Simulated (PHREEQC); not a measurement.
Solution (20 °C): 0.044 mol/kgw KOH, 0.0057 mol/kgw K2SiO3 and 0.014 mol/kgw (CH3)4NCl. Closed to the air; pH follows from the charge balance.

Computed with PHREEQC (ion-association model, phreeqc.dat).

Each row changes one thing in this solution. Precipitation was switched off in this run.

| case | pH | ionic strength (mol/kgw) | H3SiO4- (mol/kgw) | H4SiO4 (mol/kgw) | SI of Quartz (SiO2) |
|---|---|---|---|---|---|
| as made | 12.74 | 0.0713 | 0.00381 | 4.37e-6 | -1.29 |
| diluted 2-fold with water | 12.47 | 0.0352 | 0.00231 | 5.24e-6 | -1.22 |
| K2SiO3 from 0.0057 to 0.0114 mol/kgw | 12.77 | 0.0848 | 0.00738 | 7.87e-6 | -1.04 |
| KOH replaced by KH2PO4 at the same molality | 6.45 | 0.0799 | 2.56e-6 | 0.00570 | +1.82 |
| temperature from 20 to 70 °C | 11.37 | 0.0707 | 0.00439 | 2.98e-5 | -1.11 |
| diluted 10-fold with water | 11.82 | 0.00696 | 0.000541 | 6.07e-6 | -1.16 |

Some of these states are supersaturated (in SiO2(a), Quartz (slow to form), for instance). (CH3)4N+ isn't in the database: it is added as a free cation with an ion size of 4 Å. Away from 25 °C the constants follow the database's enthalpies or fits; those with neither stay at their 25 °C values.
